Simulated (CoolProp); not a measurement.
A single-stage vapour-compression cycle with the fluid: evaporating at 239.15 K (dew point), condensing at 288.15 K (bubble point), superheat 0 K, subcooling 8 K, compressor efficiency 0.8, no pressure losses. The same conditions are run with several fluids, on thermodynamics alone (safety and materials aside).

Model: reference Helmholtz-energy equation of state of each fluid (R404A: Lemmon 2003; R1234ze(E): Thol 2016; isobutane: Bücker 2006; CH2F2 (R32): Tillner-Roth 1997; C3F8 (R218): Lemmon 2006; vinyl chloride: Thol 2022), in CoolProp. Blends and air are pseudo-pure fits.

**Question.** Rank R404A, R1234ze(E), isobutane, CH2F2 (R32), C3F8 (R218), vinyl chloride by cooling COP, highest first.

**Answer.** vinyl chloride (3.45), isobutane (3.41), R1234ze(E) (3.35), CH2F2 (R32) (3.26), R404A (3.18), C3F8 (R218) (2.92)

| fluid | pressure ratio | discharge temperature (K) | refrigerating effect (kJ/kg) | volumetric capacity (kJ/m³) |
|---|---|---|---|---|
| R404A | 5.59 | 304.6 | 137 | 1230 |
| R1234ze(E) | 7.26 | 299.9 | 151 | 445 |
| isobutane | 6.71 | 300.0 | 293 | 338 |
| CH2F2 (R32) | 5.54 | 355.4 | 292 | 1900 |
| C3F8 (R218) | 5.72 | 288.1 | 61.6 | 710 |
| vinyl chloride | 7.09 | 348.8 | 310 | 405 |

The compression ends wet for: C3F8 (R218).
